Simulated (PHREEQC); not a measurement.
PHREEQC input (ion-association model, wateq4f.dat):

```
SOLUTION 1
  temp 45
  units mol/kgw
  pH 7 charge
  Br 0.28
  Sr 0.14
END
```

Output (species under 1e-10 mol/kgw left out):

```
Initial solution 1.

-----------------------------Solution composition------------------------------

	Elements           Molality       Moles

	Br                2.800e-01   2.800e-01
	Sr                1.400e-01   1.400e-01

----------------------------Description of solution----------------------------

                                       pH  =   6.656      Charge balance
                                       pe  =   4.000
                        Activity of water  =   0.993
                 Ionic strength (mol/kgw)  =   4.200e-01
                       Mass of water (kg)  =   1.000e+00
                 Total alkalinity (eq/kg)  =   1.630e-18
                       Temperature (°C)  =  45.00
                  Electrical balance (eq)  =  -3.290e-14
 Percent error, 100*(Cat-|An|)/(Cat+|An|)  =  -0.00
                               Iterations  =   4
                                  Total H  = 1.110124e+02
                                  Total O  = 5.550622e+01

----------------------------Distribution of species----------------------------

                                               Log       Log       Log    mole V
   Species          Molality    Activity  Molality  Activity     Gamma  cm³/mol

   H+              2.891e-07   2.209e-07    -6.539    -6.656    -0.117      0.00
   OH-             2.771e-07   1.766e-07    -6.557    -6.753    -0.196     (0)
   H2O             5.551e+01   9.929e-01     1.744    -0.003     0.000     18.19
Br            2.800e-01
   Br-             2.800e-01   2.022e-01    -0.553    -0.694    -0.141     (0)
Sr            1.400e-01
   Sr+2            1.400e-01   3.574e-02    -0.854    -1.447    -0.593     (0)
   SrOH+           1.205e-08   8.238e-09    -7.919    -8.084    -0.165     (0)

------------------------------Saturation indices-------------------------------

  Phase               SI** log IAP   log K(318 K,   1 atm)

  H2(g)           -21.31    -24.54   -3.23  H2
  H2O(g)           -1.03     -0.00    1.03  H2O
  O2(g)           -34.24    -37.25   -3.01  O2

**For a gas, SI = log10(fugacity). Fugacity = pressure * phi / 1 atm.
  For ideal gases, phi = 1.
```

No solid was allowed to form. Species that the database lacks are ignored. Away from 25 °C the constants follow the database's enthalpies or fits; those with neither stay at their 25 °C values. Rows of some solids may be left out of the saturation table. The pe isn't typed and stays at its default of 4, so the indices of metals, sulfur and redox gases mean little. Solids whose constants lack an enthalpy keep their 25 °C log K in the table.
